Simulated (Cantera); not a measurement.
# Thermodynamics of metals in furnace atmospheres, feed Pb + NH3 + CO

Input: 1 mol Pb, 3.3 mol NH3, 10 mol CO, held at 101000 Pa.

Cantera equilibrium calculation (NASA polynomials, part measured and part estimated; ideal gas, pure solids and liquids). Candidate condensed phases: C, C6H6, C7H8, C8H18, H2O, Pb, PbO, PbO2, Pb3O4; 139 gas species. Kinetics and transport are ignored.

```json
[
 {"T (°C)": "950", "x CO": "0.594", "x H2": "0.295", "x N2": "0.100", "x Pb": "0.000896", "x CO2": "0.00492", "x H2O": "0.00357", "x CH4": "0.00117", "x HCN": "1.65e-5", "n C(graphite)": "0.120", "n Pb(l)": "0.985"},
 {"T (°C)": "1000", "x CO": "0.597", "x H2": "0.295", "x N2": "0.0998", "x Pb": "0.00181", "x CO2": "0.00260", "x H2O": "0.00213", "x CH4": "0.000831", "x HCN": "2.74e-5", "n C(graphite)": "0.0639", "n Pb(l)": "0.970"},
 {"T (°C)": "1050", "x CO": "0.598", "x H2": "0.296", "x N2": "0.0994", "x Pb": "0.00347", "x CO2": "0.00143", "x H2O": "0.00131", "x CH4": "0.000602", "x HCN": "4.39e-5", "n C(graphite)": "0.0348", "n Pb(l)": "0.942"},
 {"T (°C)": "1100", "x CO": "0.597", "x H2": "0.295", "x N2": "0.0989", "x Pb": "0.00633", "x CO2": "0.000822", "x H2O": "0.000836", "x CH4": "0.000444", "x HCN": "6.78e-5", "n C(graphite)": "0.0191", "n Pb(l)": "0.894"},
 {"T (°C)": "1150", "x CO": "0.595", "x H2": "0.294", "x N2": "0.0984", "x Pb": "0.0111", "x CO2": "0.000489", "x H2O": "0.000547", "x CH4": "0.000334", "x HCN": "0.000101", "n C(graphite)": "0.0100", "n Pb(l)": "0.815"},
 {"T (°C)": "1200", "x CO": "0.591", "x H2": "0.292", "x N2": "0.0976", "x Pb": "0.0186", "x CO2": "0.000299", "x H2O": "0.000366", "x CH4": "0.000254", "x HCN": "0.000147", "n C(graphite)": "0.00436", "n Pb(l)": "0.686"},
 {"T (°C)": "1250", "x CO": "0.584", "x H2": "0.289", "x N2": "0.0964", "x Pb": "0.0302", "x CO2": "0.000188", "x H2O": "0.000249", "x CH4": "0.000194", "x HCN": "0.000207", "n C(graphite)": "0", "n Pb(l)": "0.484"}
]
```
x: gas mole fraction; n: condensed amount in mol.

From 950 °C to 1200 °C the condensed part is C(graphite) + Pb(l). At 1250 °C the condensed part is Pb(l). The main Pb-bearing gas is Pb throughout. The share of Pb in condensed phases is highest at 950 °C (98.5 %) and lowest at 1250 °C (48.4 %).
